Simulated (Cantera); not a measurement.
Feed: 1 mol CHF3, 0.0067 mol Si, 0.19 mol H2, equilibrated at 1248 K and 23000 Pa.

These are equilibrium values from Cantera (NASA tables, ideal gas, pure condensed phases), not measurements of a reactor. Gases not in the tables: C2F6 and larger saturated fluorocarbons. The numbers say what is thermodynamically allowed, not how fast it happens.

```csv
species,before,after
HF,0.773,0.904
H2,9.17e-9,0.0931
SiF4,0.00375,0.00307
CF4,0.223,<1e-9
CH4,<1e-9,2.22e-5
"C(graphite), mol",0.602,1.000
```
Gas species are given as mole fractions.

Problem. Name the change that produced these shifts.
A) temperature from 1248 K to 2298 K
B) temperature from 1248 K to 1873 K
C) H2 from 0.19 to 19 mol
D) CHF3 replaced by CH2F2

Solution. D, CHF3 replaced by CH2F2
